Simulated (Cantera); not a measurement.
Dilute partial oxidation

A perfectly stirred reactor is fed with 0.564 % C2H6, 0.564 % O2, 98.9 % N2, equivalence ratio 3.5, at 4130 Torr; it is held at 1225 K, and followed from long to short residence time.

Cantera simulation using GRI-Mech 3.0 (53 species, 325 reactions); the numbers are that mechanism's predictions, not measurements.

```tsv
τ (s)	x C2H6	x O2	x HCN	x C2H	x CO2
0.68	8.99e-5	0.000270	5.20e-9	1.52e-11	0.000719
0.34	0.000128	0.000377	5.91e-9	2.14e-11	0.000632
0.17	0.000183	0.000527	6.30e-9	3.00e-11	0.000549
0.083	0.000269	0.000751	6.15e-9	4.20e-11	0.000467
0.041	0.000394	0.00107	5.34e-9	5.73e-11	0.000385
0.020	0.000586	0.00152	4.01e-9	7.53e-11	0.000296
0.010	0.000867	0.00212	2.61e-9	9.10e-11	0.000208
0.0050	0.00130	0.00287	1.40e-9	9.52e-11	0.000124
0.0025	0.00196	0.00375	5.60e-10	7.57e-11	5.54e-5
```
x: mole fraction; the columns are a selection and need not sum to one.
